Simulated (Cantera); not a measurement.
Reactions in the system B-Cl-H-N

Standard-state values (1 bar) from the NASA 1993 polynomials, evaluated with Cantera. Values are per mole of reaction as written; species without (g) are pure solids or liquids, kept so even where they would boil at 1 bar.

2 BN + 8 H(g) + Cl2(g) = 2 NH4Cl + 2 B

| T (K) | ΔH° (kJ) | ΔS° (J/K) | ΔG° (kJ) | log10 K |
|---|---|---|---|---|
| 500 | -1869.1 | -966.3 | -1385.9 | 144.78 |
| 525 | -1870.2 | -968.5 | -1361.8 | 135.48 |
| 550 | -1871.2 | -970.3 | -1337.5 | 127.02 |
| 575 | -1872.1 | -971.9 | -1313.2 | 119.30 |
| 600 | -1872.8 | -973.2 | -1288.9 | 112.21 |
| 625 | -1873.5 | -974.3 | -1264.6 | 105.69 |
| 650 | -1874.0 | -975.1 | -1240.2 | 99.66 |
